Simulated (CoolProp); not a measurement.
A single-stage vapour-compression cycle with the fluid: evaporating at 268.15 K (dew point), condensing at 326.15 K (bubble point), superheat 8 K, subcooling 5 K, compressor efficiency 0.85, no pressure losses. The same conditions are run with several fluids, on thermodynamics alone (safety and materials aside).

The numbers come from the reference Helmholtz-energy equation of state of each fluid (R236FA: Pan 2012; R125: Lemmon 2005; trans-2-butene: Lemmon 2005; R134a: Tillner-Roth 1994; R245fa: Akasaka 2015; R1234ze(E): Thol 2016) in CoolProp.

```json
[
 {"fluid": "R236FA", "cooling COP": "2.95", "pressure ratio": "7.25", "discharge temperature (K)": "328.5", "refrigerating effect (kJ/kg)": "102", "volumetric capacity (kJ/m³)": "613"},
 {"fluid": "R125", "cooling COP": "2.37", "pressure ratio": "4.76", "discharge temperature (K)": "339.8", "refrigerating effect (kJ/kg)": "70.9", "volumetric capacity (kJ/m³)": "…"},
 {"fluid": "trans-2-butene", "cooling COP": "3.23", "pressure ratio": "6.48", "discharge temperature (K)": "342.4", "refrigerating effect (kJ/kg)": "300", "volumetric capacity (kJ/m³)": "609"},
 {"fluid": "R134a", "cooling COP": "2.97", "pressure ratio": "5.84", "discharge temperature (K)": "345.7", "refrigerating effect (kJ/kg)": "134", "volumetric capacity (kJ/m³)": "1560"},
 {"fluid": "R245fa", "cooling COP": "3.16", "pressure ratio": "…", "discharge temperature (K)": "…", "refrigerating effect (kJ/kg)": "144", "volumetric capacity (kJ/m³)": "363"},
 {"fluid": "R1234ze(E)", "cooling COP": "2.95", "pressure ratio": "6.00", "discharge temperature (K)": "336.7", "refrigerating effect (kJ/kg)": "…", "volumetric capacity (kJ/m³)": "1140"}
]
```

Q: Fill in the missing entries.

A: 
- R125, volumetric capacity (kJ/m³): 2420
- R245fa, pressure ratio: 8.93
- R245fa, discharge temperature (K): 335.3
- R1234ze(E), refrigerating effect (kJ/kg): 121
